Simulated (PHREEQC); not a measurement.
Predominance of Ag at 25 °C: total Ag 2e-06 mol/kgw, S(6) 0.0046, in an inert sodium salt; pH is set by adding NaOH or an inert acid, and the ionic strength runs from 0.019 to 0.15 mol/kgw over the map. No CO2 enters from the air. The second axis is pe, inside the stability field of water, with full redox equilibrium; S(-2) is shut off. The run lets Ag2O, Ag2SO4, AgMetal precipitate or redissolve, and no other solid.  Each point names the form that holds most of the Ag.

Computed with PHREEQC (ion-association model, wateq4f.dat).

Problem. Which form predominates at each of these points? (1) pH 13, pe -8 (Eh -0.47 V); (2) pH 12, pe 4 (Eh 0.24 V); (3) pH 7, pe 10 (Eh 0.59 V); (4) pH 3, pe 13 (Eh 0.77 V).

Solution. (1) AgMetal (solid); (2) AgMetal (solid); (3) Ag+; (4) Ag+.

Phases and species missing from the database can't appear, and slow reactions may keep a real system off this map.
